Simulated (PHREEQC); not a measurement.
A solution holds 41 mmol/kgw HCl, 59 mmol/kgw MnSO4 and 3.8 mmol/kgw Fe2(SO4)3, at 25 °C. Closed to the air; pH follows from the charge balance.

Model: ion-association model, phreeqc.dat, run in PHREEQC.

### Question
Give the saturation index SI = log(IAP/K) of Fe(OH)3(a) (Fe(OH)3), Goethite (FeOOH), before anything precipitates. Which could form?

### Answer
Fe(OH)3(a) -3.97; Goethite +1.92. Supersaturated: Goethite. (pH 1.75.)

A positive SI says that a solid can form, not how fast.
